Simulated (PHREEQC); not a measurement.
Solution (20 °C): 0.00038 mol H2S, 0.19 mol NaCl and 0.012 mol ZnCl2 per kg of water. Closed to the air; pH follows from the charge balance.

All values are PHREEQC results (ion-association model, phreeqc.dat), not measurements.

**Question.** Give the saturation index SI = log(IAP/K) of Sphalerite (ZnS), Halite (NaCl), before anything precipitates. Which could form?

**Answer.** Sphalerite +4.67; Halite -3.24. Supersaturated: Sphalerite. (pH 3.55.)

A positive SI says that a solid can form, not how fast.
